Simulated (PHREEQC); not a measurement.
Dissolve 0.2 mol/kgw Na2S and 0.006 mol/kgw NaAsO2 at 20 °C. Closed to the air; pH follows from the charge balance.

Model: ion-association model, wateq4f.dat, run in PHREEQC.

This is a speciation only: nothing precipitates in the calculation.

### Question
Order these As species by the share of As that they hold, largest first: H2AsO3-, HAsO3-2, AsS(OH)(HS)-.

### Answer
H2AsO3- (90 %), AsS(OH)(HS)- (8.0 %), HAsO3-2 (2.5 %)

The pH is 12.84 and the ionic strength 0.533 mol/kgw. With this much S-2 the pH rests on the database's HS-/S-2 constant; if that pK is higher, the solution is more alkaline. The database's pK near 12.9 for HS-/S-2 is now thought far too low, so its S-2 is overstated. The polysulfide entries of wateq4f.dat were taken out for this run.
